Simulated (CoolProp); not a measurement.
The fluid at 298.15 K and 18.5 MPa (liquid) is heated at constant pressure to 433.1 K. The same conditions are run with several fluids, on thermodynamics alone (safety and materials aside).

The numbers come from the reference Helmholtz-energy equation of state of each fluid (dimethyl carbonate: Zhou 2011; tetrahydrofuran: Fiedler 2023; R123: Younglove 1994; C3F8 (R218): Lemmon 2006; R1123: Akasaka 2020) in CoolProp.

Question: Rank dimethyl carbonate, tetrahydrofuran, R123, C3F8 (R218), R1123 by heat (kJ/kg), highest first.

Answer: tetrahydrofuran (263), dimethyl carbonate (261), R1123 (208), C3F8 (R218) (152), R123 (142)

| fluid | final phase | final density (kg/m³) |
|---|---|---|
| dimethyl carbonate | liquid | 908 |
| tetrahydrofuran | liquid | 754 |
| R123 | liquid | 1200 |
| C3F8 (R218) | supercritical | 1020 |
| R1123 | supercritical | 598 |
